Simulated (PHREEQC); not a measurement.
PHREEQC input (ion-association model, wateq4f.dat):

```
SOLUTION_SPECIES
  PO4-3 + 3H+ = H3PO4  # constants of phreeqc.dat
    -log_k 21.721
    -delta_h -10.1 kJ
SOLUTION 1
  temp 80
  units mol/kgw
  pH 7 charge
  F 0.028
  N(-3) 0.0108
  Si 0.0032
  P 0.00016
  Cl 0.00028
END
```

Output (species under 1e-10 mol/kgw left out):

```
Initial solution 1.

-----------------------------Solution composition------------------------------

	Elements           Molality       Moles

	Cl                2.800e-04   2.800e-04
	F                 2.800e-02   2.800e-02
	N(-3)             1.080e-02   1.080e-02
	P                 1.600e-04   1.600e-04
	Si                3.200e-03   3.200e-03

----------------------------Description of solution----------------------------

                                       pH  =   3.491      Charge balance
                                       pe  =   4.000
                        Activity of water  =   1.000
                 Ionic strength (mol/kgw)  =   1.375e-02
                       Mass of water (kg)  =   1.000e+00
                 Total alkalinity (eq/kg)  =  -1.764e-02
                       Temperature (°C)  =  80.00
                  Electrical balance (eq)  =   3.311e-12
 Percent error, 100*(Cat-|An|)/(Cat+|An|)  =   0.00
                               Iterations  =  12
                                  Total H  = 1.110657e+02
                                  Total O  = 5.550931e+01

----------------------------Distribution of species----------------------------

                                               Log       Log       Log    mole V
   Species          Molality    Activity  Molality  Activity     Gamma  cm³/mol

   H+              3.614e-04   3.226e-04    -3.442    -3.491    -0.049      0.00
   OH-             8.667e-10   7.569e-10    -9.062    -9.121    -0.059     (0)
   H2O             5.551e+01   9.995e-01     1.744    -0.000     0.000     18.54
Cl            2.800e-04
   Cl-             2.800e-04   2.447e-04    -3.553    -3.611    -0.059     (0)
F             2.800e-02
   HF              6.734e-03   6.756e-03    -2.172    -2.170     0.001     (0)
   F-              5.400e-03   4.716e-03    -2.268    -2.326    -0.059     (0)
   SiF6-2          2.588e-03   1.546e-03    -2.587    -2.811    -0.224     (0)
   HF2-            1.563e-04   1.365e-04    -3.806    -3.865    -0.059     (0)
   H2F2            1.353e-05   1.357e-05    -4.869    -4.867     0.001     (0)
N(-3)         1.080e-02
   NH4+            1.080e-02   9.458e-03    -1.967    -2.024    -0.058     (0)
   NH3             4.333e-07   4.333e-07    -6.363    -6.363     0.000     (0)
P             1.600e-04
   H2PO4-          1.491e-04   1.313e-04    -3.826    -3.882    -0.055     (0)
   H3PO4           1.082e-05   1.085e-05    -4.966    -4.965     0.001     (0)
   HPO4-2          5.486e-08   3.279e-08    -7.261    -7.484    -0.224     (0)
Si            3.200e-03
   SiF6-2          2.588e-03   1.546e-03    -2.587    -2.811    -0.224     (0)
   H4SiO4          6.124e-04   6.143e-04    -3.213    -3.212     0.001     (0)
   H3SiO4-         1.272e-09   1.114e-09    -8.895    -8.953    -0.058     (0)

------------------------------Saturation indices-------------------------------

  Phase               SI** log IAP   log K(353 K,   1 atm)

  Chalcedony       -0.20     -3.21   -3.01  SiO2
  Cristobalite     -0.25     -3.21   -2.96  SiO2
  H2(g)           -14.98    -18.33   -3.35  H2
  H2O(g)           -0.31     -0.00    0.31  H2O
  NH3(g)           -7.20     -6.36    0.84  NH3
  O2(g)           -37.62    -40.73   -3.11  O2
  Quartz            0.09     -3.21   -3.30  SiO2
  Silicagel        -0.70     -3.21   -2.51  SiO2
  SiO2(a)          -0.88     -3.21   -2.33  SiO2

**For a gas, SI = log10(fugacity). Fugacity = pressure * phi / 1 atm.
  For ideal gases, phi = 1.
```

No solid was allowed to form. Saturation is exceeded, for instance for Quartz (slow to form); the values hold only as long as no solid forms. H3PO4, which wateq4f.dat lacks, is added to it with the constant of phreeqc.dat. At this temperature some constants are extrapolated from 25 °C, and those without enthalpy data are left unchanged. SiF6-2 is the database's only silicon fluoride. Rows of some solids may be left out of the saturation table. The pe isn't typed and stays at its default of 4, so the indices of metals, sulfur and redox gases mean little. Solids whose constants lack an enthalpy keep their 25 °C log K in the table.
